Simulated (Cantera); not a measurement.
Predominance diagram of Al at 1075 K against the partial pressures of O2 and N2 (log10, bar). Standard-state values (1 bar) from the NASA 1993 polynomials, evaluated with Cantera. Candidates: Al(l), AlN(s), Al2O3(s). Only these pure phases compete in this equilibrium. 

Task: Which phase is stable at these pairs, and which metal-bearing vapour leads over it? (-24.7, -2); (-26.2, -2); (-1.5, -2); (-5.8, -18); (-26.2, -4); (-8.7, -14); (-32, -8)

Result: 
| log p(O2) | log p(N2) | phase | chief vapour | log p (bar) |
|---|---|---|---|---|
| -24.7 | -2 | Al2O3(s) | Al | -23.1 |
| -26.2 | -2 | Al2O3(s) | Al | -22.0 |
| -1.5 | -2 | Al2O3(s) | AlO2 | -27.9 |
| -5.8 | -18 | Al2O3(s) | AlO2 | -28.9 |
| -26.2 | -4 | Al2O3(s) | Al | -22.0 |
| -8.7 | -14 | Al2O3(s) | AlO | -29.3 |
| -32 | -8 | Al2O3(s) | Al | -17.6 |
